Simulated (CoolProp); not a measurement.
A single-stage vapour-compression cycle with the fluid: evaporating at 209.15 K (dew point), condensing at 243.15 K (bubble point), superheat 8 K, subcooling 5 K, compressor efficiency 0.85, no pressure losses. The same conditions are run with several fluids, on thermodynamics alone (safety and materials aside).

Computed with CoolProp (reference Helmholtz-energy equation of state of each fluid (R1234yf: Lemmon 2022; R152A: Outcalt 1996; nitrous oxide: Lemmon 2006; CH3F (R41): Lemmon 2006; R125: Lemmon 2005; R407C: Lemmon 2003)). Blends and air are pseudo-pure fits.

| fluid | cooling COP | pressure ratio | discharge temperature (K) | refrigerating effect (kJ/kg) | volumetric capacity (kJ/m³) |
|---|---|---|---|---|---|
| R1234yf | ? | ? | 265.4 | 170 | ? |
| R152A | 4.68 | ? | 293.8 | 324 | 138 |
| nitrous oxide | 4.38 | 3.66 | 305.4 | 300 | 2790 |
| CH3F (R41) | 4.42 | 3.90 | 309.4 | 414 | 1740 |
| R125 | 4.68 | ? | 265.5 | 145 | 427 |
| R407C | 3.73 | ? | 300.6 | 227 | 234 |

Problem. What belongs in the gaps?

Solution. 
- R1234yf, cooling COP: 4.74
- R1234yf, pressure ratio: 6.01
- R1234yf, volumetric capacity (kJ/m³): 178
- R152A, pressure ratio: 6.67
- R125, pressure ratio: 5.28
- R407C, pressure ratio: 8.75
